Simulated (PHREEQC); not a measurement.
A made-up water analysis in mg/kgw, 25 °C, pH 7.56, pe 8.4:

```csv
constituent,mg/kgw
Na,20.9
K,0.0399
Ca,11.5
Mg,8.04
Cl,43.4
S(6) as SO4,9.35
Alkalinity as HCO3,33.4
Zn,0.249
N(5) as NO3,0.37
Ba,2.75
```

Na is adjusted to close the charge balance.
Valence states are taken as typed.

Model: ion-association model, phreeqc.dat, run in PHREEQC.

Task: The ionic strength comes out as 0.00267 mol/kgw. What activity coefficients do CO3-2, Na+, HCO3-, Ba+2, NO3- get?

Result: CO3-2 0.80, Na+ 0.95, HCO3- 0.95, Ba+2 0.80, NO3- 0.94.

No solid was allowed to form. Examples of supersaturated solids here: Barite. Others may be too. The database's zinc carbonate complexes are estimates, stronger than later reviews accept.
